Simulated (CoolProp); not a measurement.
A single-stage vapour-compression cycle with the fluid: evaporating at 286.15 K (dew point), condensing at 318.15 K (bubble point), superheat 5 K, subcooling 8 K, compressor efficiency 0.8, no pressure losses. The same conditions are run with several fluids, on thermodynamics alone (safety and materials aside).

Values from CoolProp's reference Helmholtz-energy equation of state of each fluid (n-hexane: Thol 2019; R1234ze(E): Thol 2016; acetone: Lemmon 2006; R124: de Vries 1995; R1233zd(E): Akasaka 2022; R1234ze(Z): Akasaka 2019).

```tsv
fluid	cooling COP	pressure ratio	discharge temperature (K)	refrigerating effect (kJ/kg)	volumetric capacity (kJ/m³)
n-hexane	6.75	3.86	321.0	328	137
R1234ze(E)	6.45	2.57	325.4	147	2600
acetone	6.80	3.83	347.6	501	218
R124	6.53	2.62	325.3	130	2060
R1233zd(E)	6.71	3.04	327.0	172	799
R1234ze(Z)	6.70	2.94	329.5	187	1070
```
